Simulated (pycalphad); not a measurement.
CALPHAD calculation (pycalphad, COST 507 light-alloy database (1999)), 1 atm. These are 1990s assessments: newer ones move some temperatures and phases. Phase fractions are per mole of atoms.

### Question
Compare equilibrium and Scheil-Gulliver solidification of Ti-3.56Si (at.%).

### Answer
Both start at the liquidus, 1879 K. In full equilibrium the last liquid goes at 1653 K (range 226 K), and at 1600 K the alloy holds BCC_A2. With no diffusion in the solid (Scheil-Gulliver, steps of 4 K) the liquid lasts to an invariant point at 1613 K (range 266 K), where the last 0.21 of it freezes; the solid then holds BCC_A2 0.95, SI3TI5 0.05.

| last step ahead of the change, T (K) | liquid left there | liquid composition there (at.%) | solids forming below it |
|---|---|---|---|
| 1879 | 1.00 | 3.6 Si | BCC_A2 |
| 1613 | 0.21 | 13.1 Si | BCC_A2 + SI3TI5 |
Solids once formed stay as they are in this model, so peritectic reactions do not proceed; the changes are located to one step.

BCC_A2 is bcc.
